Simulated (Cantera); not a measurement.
Dilute partial oxidation

An isothermal, constant-pressure homogeneous reactor starts with CH4 : O2 : N2 = 0.0028 : 0.0068 : 1 (molar parts), equivalence ratio 0.82, at 1275 K and 5.50 bar.

Detailed kinetics in Cantera: GRI-Mech 3.0 (53 species, 325 reactions).

```
t (s)       x CH4     x O2     x NO    x H2O2      x CO   x CH2CO
--------  -------  -------  -------  --------  --------  --------
2.00e-5   0.00277  0.00674   <1e-12    <1e-12    <1e-12    <1e-12
9.71e-5   0.00277  0.00674   <1e-12  5.45e-12    <1e-12    <1e-12
0.000472  0.00277  0.00674   <1e-12  2.64e-11  2.03e-12    <1e-12
0.00229   0.00277  0.00674   <1e-12  6.32e-11  3.68e-10    <1e-12
0.0111    0.00277  0.00673   <1e-12  9.20e-11   7.20e-8  1.78e-11
0.0540    0.00273  0.00671   <1e-12  4.12e-10   5.34e-6   6.81e-9
0.262      <1e-12  0.00119  1.26e-7  8.31e-10   5.61e-6    <1e-12
1.27       <1e-12  0.00119  1.32e-7  3.11e-11   5.26e-9    <1e-12
6.18       <1e-12  0.00119  1.32e-7  2.02e-11   3.17e-9    <1e-12
30.0       <1e-12  0.00119  1.32e-7  2.02e-11   3.17e-9    <1e-12
```
x: mole fraction; the columns are a selection and need not sum to one.

Equilibrium at this temperature and pressure: CH4 <1e-12, O2 0.00117, NO 2.83e-5, H2O2 2.01e-11, CO 3.19e-9, CH2CO <1e-12 (gas phase only).
